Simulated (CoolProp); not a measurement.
The fluid at 293.15 K and 8.02 MPa is throttled through a valve to 3.09 MPa with no heat exchange. The same conditions are run with several fluids, on thermodynamics alone (safety and materials aside).

Computed with CoolProp (reference Helmholtz-energy equation of state of each fluid (R1336mzz(Z): McLinden 2020; carbonyl sulfide: Lemmon 2006; n-perfluorohexane: Gao 2022; R152A: Outcalt 1996; 1-butene: Lemmon 2005)).

| fluid | temperature change (K) | final density (kg/m³) |
|---|---|---|
| R1336mzz(Z) | +1.5 | 1380 |
| carbonyl sulfide | +0.8 | 1010 |
| n-perfluorohexane | +1.5 | 1700 |
| R152A | +0.8 | 919 |
| 1-butene | +1.6 | 597 |
